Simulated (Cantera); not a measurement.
An adiabatic, constant-volume homogeneous reactor starts with C2H4 : O2 : N2 = 1 : 5.66 : 21.3 (molar parts), equivalence ratio 0.53, at 1550 K and 110000 Pa. Integrator tolerance rtol = 1e-08.

Computed with Cantera and GRI-Mech 3.0 (53 species, 325 reactions). GRI-Mech 3.0 was tuned for natural gas; its chemistry of ethylene as a main component is partial and can be far from experiment.

**Question.** What does this change do: N2 21.3 to 50 parts?

**Answer.** 
| quantity | before | after |
|---|---|---|
| time of steepest temperature rise | 29.8 µs | 50.4 µs |
| temperature at 0.200 s | 2719 K | 2298 K |
| equilibrium temperature | 2719 K | 2298 K |
| x(C2H4) at 0.200 s | <1e-12 (gas-phase equilibrium <1e-12) | <1e-12 (gas-phase equilibrium <1e-12) |
| x(O2) at 0.200 s | 0.0847 (gas-phase equilibrium 0.0847) | 0.0431 (gas-phase equilibrium 0.0430) |
| x(HCO) at 0.200 s | 6.40e-9 (gas-phase equilibrium 6.40e-9) | 5.78e-11 (gas-phase equilibrium 5.74e-11) |
| x(CH2O) at 0.200 s | 2.69e-11 (gas-phase equilibrium 2.69e-11) | <1e-12 (gas-phase equilibrium <1e-12) |
| x(CH2CO) at 0.200 s | <1e-12 (gas-phase equilibrium <1e-12) | <1e-12 (gas-phase equilibrium <1e-12) |
| x(C2H6) at 0.200 s | <1e-12 (gas-phase equilibrium <1e-12) | <1e-12 (gas-phase equilibrium <1e-12) |

**Question.** What does this change do: initial temperature 1550 to 1450 K?

**Answer.** 
```json
[
 {"quantity": "time of steepest temperature rise", "before": "29.8 µs", "after": "45.3 µs"},
 {"quantity": "temperature at 0.200 s", "before": "2719 K", "after": "2677 K"},
 {"quantity": "equilibrium temperature", "before": "2719 K", "after": "2677 K"},
 {"quantity": "x(C2H4) at 0.200 s", "before": "<1e-12 (gas-phase equilibrium <1e-12)", "after": "<1e-12 (gas-phase equilibrium <1e-12)"},
 {"quantity": "x(O2) at 0.200 s", "before": "0.0847 (gas-phase equilibrium 0.0847)", "after": "0.0852 (gas-phase equilibrium 0.0852)"},
 {"quantity": "x(HCO) at 0.200 s", "before": "6.40e-9 (gas-phase equilibrium 6.40e-9)", "after": "4.55e-9 (gas-phase equilibrium 4.55e-9)"},
 {"quantity": "x(CH2O) at 0.200 s", "before": "2.69e-11 (gas-phase equilibrium 2.69e-11)", "after": "1.99e-11 (gas-phase equilibrium 1.99e-11)"},
 {"quantity": "x(CH2CO) at 0.200 s", "before": "<1e-12 (gas-phase equilibrium <1e-12)", "after": "<1e-12 (gas-phase equilibrium <1e-12)"},
 {"quantity": "x(C2H6) at 0.200 s", "before": "<1e-12 (gas-phase equilibrium <1e-12)", "after": "<1e-12 (gas-phase equilibrium <1e-12)"}
]
```
